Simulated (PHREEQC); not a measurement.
Part of a PHREEQC output (ion-association model, phreeqc.dat) (species under 1e-09 mol/kgw left out):

```
Initial solution 1.

-----------------------------Solution composition------------------------------

	Elements           Molality       Moles

	C(4)              2.592e-02   2.592e-02  Equilibrium with CO2(g)
	Cl                8.000e-02   8.000e-02
	F                 2.020e-03   2.020e-03
	Tma               1.200e-04   1.200e-04

----------------------------Description of solution----------------------------

                                       pH  =   1.177      Charge balance
                                       pe  =   4.000
    Specific Conductance (µS/cm,  35°C)  = 35550
                        Density (g/cm³)  =   0.99572
                               Volume (L)  =   1.00842
                        Activity of water  =   0.997
                 Ionic strength (mol/kgw)  =   8.002e-02
                       Mass of water (kg)  =   1.000e+00
                 Total alkalinity (eq/kg)  =  -8.190e-02
                       Total CO2 (mol/kg)  =   2.592e-02
                       Temperature (°C)  =  35.00
                  Electrical balance (eq)  =  -2.301e-15
 Percent error, 100*(Cat-|An|)/(Cat+|An|)  =  -0.00
                               Iterations  =  12
                                  Total H  = 1.110943e+02
                                  Total O  = 5.555805e+01

----------------------------Distribution of species----------------------------

                                               Log       Log       Log    mole V
   Species          Molality    Activity  Molality  Activity     Gamma  cm³/mol

   H+              7.990e-02   6.649e-02    -1.097    -1.177    -0.080      0.00
   H2O             5.551e+01   9.968e-01     1.744    -0.001     0.000     18.12
C(4)          2.592e-02
   CO2             2.588e-02   2.636e-02    -1.587    -1.579     0.008     34.92
   (CO2)2          1.711e-05   1.742e-05    -4.767    -4.759     0.008     69.83
   HCO3-           2.423e-07   1.935e-07    -6.616    -6.713    -0.098     25.69
Cl            8.000e-02
   Cl-             8.000e-02   6.234e-02    -1.097    -1.205    -0.108     18.51
F             2.020e-03
   HF              1.998e-03   2.035e-03    -2.699    -2.691     0.008     12.90
   F-              2.191e-05   1.698e-05    -4.659    -4.770    -0.111     -1.04
   HF2-            1.791e-07   1.416e-07    -6.747    -6.849    -0.102     22.66
Tma           1.200e-04
   Tma+            1.200e-04   9.381e-05    -3.921    -4.028    -0.107     (0)

------------------------------Saturation indices-------------------------------

  Phase               SI** log IAP   log K(308 K,   1 atm)

  CO2(g)           -0.00     -1.58   -1.58  CO2	 Pressure   1.0 atm, phi 0.995
  H2(g)           -10.43    -13.55   -3.12  H2
  H2O(g)           -1.26     -0.00    1.26  H2O
  O2(g)           -59.21    -62.17   -2.96  O2

**For a gas, SI = log10(fugacity). Fugacity = pressure * phi / 1 atm.
  For ideal gases, phi = 1.
```

Q: What share of the F does its main species hold, and what mean charge does dissolved F carry?

A: HF holds 99 % of the F; over all its species the charge per F is -0.01.

No solid was allowed to form. Complexes and solids missing from the database can't appear. (CH3)4N+ isn't in the database: it is added as a free cation with an ion size of 4 Å. Rows of some solids may be left out of the saturation table. The pe isn't typed and stays at its default of 4, so the indices of metals, sulfur and redox gases mean little. Solids whose constants lack an enthalpy keep their 25 °C log K in the table.
